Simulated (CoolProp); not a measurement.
A single-stage vapour-compression cycle with the fluid: evaporating at 310.15 K (dew point), condensing at 379.15 K (bubble point), superheat 2 K, subcooling 8 K, compressor efficiency 0.75, no pressure losses. The same conditions are run with several fluids, on thermodynamics alone (safety and materials aside).

Model: reference Helmholtz-energy equation of state of each fluid (n-butane: Bücker 2006; R365MFC: Lemmon 2016; isobutene: Lemmon 2005; R113: Marx 1992; n-pentane: Thol 2019; isopentane: Lemmon 2006), in CoolProp.

| fluid | cooling COP | pressure ratio | discharge temperature (K) | refrigerating effect (kJ/kg) | volumetric capacity (kJ/m³) |
|---|---|---|---|---|---|
| n-butane | 2.23 | 4.92 | 379.1 | 185 | 1590 |
| R365MFC | 2.33 | 7.50 | 379.2 | 102 | 546 |
| isobutene | 2.23 | 4.74 | 383.3 | 185 | 1940 |
| R113 | 2.54 | 7.13 | 379.1 | 90.1 | 472 |
| n-pentane | 2.43 | 6.47 | 379.1 | 205 | 625 |
| isopentane | 2.35 | 5.96 | 379.1 | 185 | 750 |

The compression ends wet for: n-butane; R365MFC; R113; n-pentane; isopentane.
